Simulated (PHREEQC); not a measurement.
PHREEQC input (Pitzer model, pitzer.dat):

```
SOLUTION 1
  temp 25
  units mol/kgw
  pH 7 charge
  Na 1.09
  C(4) 0.17
END
```

Output (species under 1e-12 mol/kgw left out):

```
Initial solution 1.

-----------------------------Solution composition------------------------------

	Elements           Molality       Moles

	C(4)              1.700e-01   1.700e-01
	Na                1.090e+00   1.090e+00

----------------------------Description of solution----------------------------

                                       pH  =  13.713      Charge balance
                                       pe  =   4.000
    Specific Conductance (µS/cm,  25°C)  = 130661
                        Density (g/cm³)  =   1.04626
                               Volume (L)  =   1.00168
                        Activity of water  =   0.968
                 Ionic strength (mol/kgw)  =   1.260e+00
                       Mass of water (kg)  =   1.000e+00
                 Total alkalinity (eq/kg)  =   1.090e+00
                       Total CO2 (mol/kg)  =   1.700e-01
                       Temperature (°C)  =  25.00
                  Electrical balance (eq)  =  -4.321e-10
 Percent error, 100*(Cat-|An|)/(Cat+|An|)  =  -0.00
                               Iterations  =  17
                         Gamma iterations  =   4
                      Osmotic coefficient  =   0.89825
                         Density of water  =   0.99704
                                  Total H  = 1.117625e+02
                                  Total O  = 5.676623e+01

----------------------------Distribution of species----------------------------

                                                    MacInnes  MacInnes
                                MacInnes       Log       Log       Log    mole V
   Species          Molality    Activity  Molality  Activity     Gamma  cm³/mol

   OH-             7.500e-01   5.055e-01    -0.125    -0.296    -0.171     -1.71
   H2O             5.551e+01   9.680e-01     1.744    -0.014     0.000     18.07
C(4)          1.700e-01
   CO3-2           1.700e-01   1.875e-02    -0.770    -1.727    -0.957      1.07
   HCO3-           1.472e-05   7.938e-06    -4.832    -5.100    -0.268     27.86
Na            1.090e+00
   Na+             1.090e+00   6.618e-01     0.037    -0.179    -0.217     -0.17

------------------------------Saturation indices-------------------------------

  Phase               SI** log IAP   log K(298 K,   1 atm)

  CO2(g)          -10.99    -12.46   -1.47  CO2
  H2O(g)           -1.52     -0.01    1.50  H2O
  Nahcolite        -4.88    -15.62  -10.74  NaHCO3
  Natron           -1.40     -2.23   -0.82  Na2CO3:10H2O
  Trona            -6.35    -17.73  -11.38  Na3H(CO3)2:2H2O

**For a gas, SI = log10(fugacity). Fugacity = pressure * phi / 1 atm.
  For ideal gases, phi = 1.
```

This is a speciation only: nothing precipitates in the calculation. In brines, pH and single-ion activities rest on the MacInnes convention. Rows of some solids may be left out of the saturation table. The pe isn't typed and stays at its default of 4, so the indices of metals, sulfur and redox gases mean little.
